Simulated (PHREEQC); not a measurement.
Part of a PHREEQC output (ion-association model, wateq4f.dat) (species under 1e-09 mol/kgw left out):

```
Initial solution 1.

-----------------------------Solution composition------------------------------

	Elements           Molality       Moles

	F                 2.550e-01   2.550e-01
	N(-3)             3.800e-02   3.800e-02
	Si                1.900e-02   1.900e-02
	Tma               7.400e-02   7.400e-02

----------------------------Description of solution----------------------------

                                       pH  =   3.188      Charge balance
                                       pe  =   4.000
                        Activity of water  =   0.996
                 Ionic strength (mol/kgw)  =   1.318e-01
                       Mass of water (kg)  =   1.000e+00
                 Total alkalinity (eq/kg)  =  -1.430e-01
                       Temperature (°C)  =  25.00
                  Electrical balance (eq)  =   1.898e-14
 Percent error, 100*(Cat-|An|)/(Cat+|An|)  =   0.00
                               Iterations  =  12
                                  Total H  = 1.112314e+02
                                  Total O  = 5.550622e+01

----------------------------Distribution of species----------------------------

                                               Log       Log       Log    mole V
   Species          Molality    Activity  Molality  Activity     Gamma  cm³/mol

   H+              7.964e-04   6.484e-04    -3.099    -3.188    -0.089      0.00
   H2O             5.551e+01   9.956e-01     1.744    -0.002     0.000     18.07
F             2.550e-01
   F-              6.362e-02   4.709e-02    -1.196    -1.327    -0.131     (0)
   HF              4.442e-02   4.579e-02    -1.352    -1.339     0.013     (0)
   SiF6-2          1.900e-02   6.528e-03    -1.721    -2.185    -0.464     (0)
   HF2-            1.118e-02   8.274e-03    -1.952    -2.082    -0.131     (0)
   H2F2            5.301e-03   5.465e-03    -2.276    -2.262     0.013     (0)
N(-3)         3.800e-02
   NH4+            3.800e-02   2.911e-02    -1.420    -1.536    -0.116     (0)
   NH3             2.559e-08   2.559e-08    -7.592    -7.592     0.000     (0)
Si            1.900e-02
   SiF6-2          1.900e-02   6.528e-03    -1.721    -2.185    -0.464     (0)
Tma           7.400e-02
   Tma+            7.400e-02   5.545e-02    -1.131    -1.256    -0.125     (0)

------------------------------Saturation indices-------------------------------

  Phase               SI** log IAP   log K(298 K,   1 atm)

  Chalcedony       -8.10    -11.65   -3.55  SiO2
  Cristobalite     -8.07    -11.65   -3.59  SiO2
  H2(g)           -14.38    -17.53   -3.15  H2
  H2O(g)           -1.51     -0.00    1.51  H2O
  NH3(g)           -9.36     -7.59    1.77  NH3
  O2(g)           -54.44    -57.33   -2.89  O2
  Quartz           -7.67    -11.65   -3.98  SiO2
  Silicagel        -8.64    -11.65   -3.02  SiO2
  SiO2(a)          -8.94    -11.65   -2.71  SiO2

**For a gas, SI = log10(fugacity). Fugacity = pressure * phi / 1 atm.
  For ideal gases, phi = 1.
```

### Question
What share of the F does its main species hold, and what mean charge does dissolved F carry?

### Answer
SiF6-2 holds 45 % of the F; over all its species the charge per F is -0.44.

This is a speciation only: nothing precipitates in the calculation. (CH3)4N+ isn't in the database: it is added as a free cation with an ion size of 4 Å. SiF6-2 is the database's only silicon fluoride. Rows of some solids may be left out of the saturation table. The pe isn't typed and stays at its default of 4, so the indices of metals, sulfur and redox gases mean little.
